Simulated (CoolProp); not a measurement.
A single-stage vapour-compression cycle with the fluid: evaporating at 257.15 K (dew point), condensing at 303.15 K (bubble point), superheat 5 K, subcooling 2 K, compressor efficiency 0.7, no pressure losses. The same conditions are run with several fluids, on thermodynamics alone (safety and materials aside).

Computed with CoolProp (reference Helmholtz-energy equation of state of each fluid (1-butene: Lemmon 2005; propylene: Lemmon 2013; C3F8 (R218): Lemmon 2006; CH2F2 (R32): Tillner-Roth 1997; hydrogen sulfide: Lemmon 2006; R410A: Lemmon 2003)). Blends and air are pseudo-pure fits.

| fluid | cooling COP | pressure ratio | discharge temperature (K) | refrigerating effect (kJ/kg) | volumetric capacity (kJ/m³) |
|---|---|---|---|---|---|
| 1-butene | 3.33 | 5.05 | 328.8 | 310 | 563 |
| propylene | 3.15 | 3.72 | 334.9 | 298 | 2200 |
| C3F8 (R218) | 2.56 | 4.17 | 303.2 | 52.7 | 1180 |
| CH2F2 (R32) | 3.09 | 4.10 | 371.4 | 265 | 3320 |
| hydrogen sulfide | 3.14 | 3.64 | 395.2 | 400 | 4240 |
| R410A | 3.03 | 4.08 | 345.6 | 176 | 3040 |

The compression ends wet for: C3F8 (R218).
